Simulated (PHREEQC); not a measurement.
PHREEQC input (ion-association model, phreeqc.dat):

```
SOLUTION 1
  temp 70
  units mmol/kgw
  pH 7 charge
  Br 46
  Cl 0.472
  Al 0.14
  K 0.052
END
```

Output (species under 1e-12 mol/kgw left out):

```
Initial solution 1.

-----------------------------Solution composition------------------------------

	Elements           Molality       Moles

	Al                1.400e-04   1.400e-04
	Br                4.600e-02   4.600e-02
	Cl                4.720e-04   4.720e-04
	K                 5.200e-05   5.200e-05

----------------------------Description of solution----------------------------

                                       pH  =   1.410      Charge balance
                                       pe  =   4.000
    Specific Conductance (µS/cm,  70°C)  = 37341
                        Density (g/cm³)  =   0.98031
                               Volume (L)  =   1.02391
                        Activity of water  =   0.998
                 Ionic strength (mol/kgw)  =   4.689e-02
                       Mass of water (kg)  =   1.000e+00
                 Total alkalinity (eq/kg)  =  -4.600e-02
                       Temperature (°C)  =  70.00
                  Electrical balance (eq)  =   8.505e-15
 Percent error, 100*(Cat-|An|)/(Cat+|An|)  =   0.00
                               Iterations  =  15
                                  Total H  = 1.110584e+02
                                  Total O  = 5.550622e+01

----------------------------Distribution of species----------------------------

                                               Log       Log       Log    mole V
   Species          Molality    Activity  Molality  Activity     Gamma  cm³/mol

   H+              4.600e-02   3.888e-02    -1.337    -1.410    -0.073      0.00
   OH-             5.179e-12   4.149e-12   -11.286   -11.382    -0.096     -3.92
   H2O             5.551e+01   9.984e-01     1.744    -0.001     0.000     18.43
Al            1.400e-04
   Al+3            1.397e-04   3.078e-05    -3.855    -4.512    -0.657    -44.55
   AlOH+2          2.542e-07   1.144e-07    -6.595    -6.942    -0.347    -29.07
   Al(OH)2+        5.761e-10   4.718e-10    -9.239    -9.326    -0.087     (0)
Br            4.600e-02
   Br-             4.600e-02   3.661e-02    -1.337    -1.436    -0.099     25.19
Cl            4.720e-04
   Cl-             4.720e-04   3.795e-04    -3.326    -3.421    -0.095     18.02
K             5.200e-05
   K+              5.200e-05   4.173e-05    -4.284    -4.380    -0.096     10.05

------------------------------Saturation indices-------------------------------

  Phase               SI** log IAP   log K(343 K,   1 atm)

  Al(OH)3(a)       -8.54     -0.28    8.25  Al(OH)3
  Gibbsite         -6.20     -0.28    5.92  Al(OH)3
  H2(g)           -11.00    -14.14   -3.14  H2
  H2O(g)           -0.52     -0.00    0.51  H2O
  O2(g)           -48.40    -51.48   -3.09  O2
  Sylvite          -8.90     -7.80    1.10  KCl

**For a gas, SI = log10(fugacity). Fugacity = pressure * phi / 1 atm.
  For ideal gases, phi = 1.
```

This is a speciation only: nothing precipitates in the calculation. Complexes and solids missing from the database can't appear. At this temperature some constants are extrapolated from 25 °C, and those without enthalpy data are left unchanged. Rows of some solids may be left out of the saturation table. The pe isn't typed and stays at its default of 4, so the indices of metals, sulfur and redox gases mean little. Solids whose constants lack an enthalpy keep their 25 °C log K in the table.
